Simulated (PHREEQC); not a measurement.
Solution (20 °C): 0.021 mol/kgw KHCO3, 0.0001 mol/kgw Na2HPO4 and 0.00036 mol/kgw NaCl. Closed to the air; pH follows from the charge balance.

Equilibrium calculation in PHREEQC: ion-association model, phreeqc.dat.

This is a speciation only: nothing precipitates in the calculation.

**Question.** What pH does the model give?

**Answer.** pH 8.26.

**Question.** In which forms is P present?

**Answer.** HPO4-2 92 %, H2PO4- 5.5 %, KHPO4- 2.1 % of the P.

Species that the database lacks are ignored.
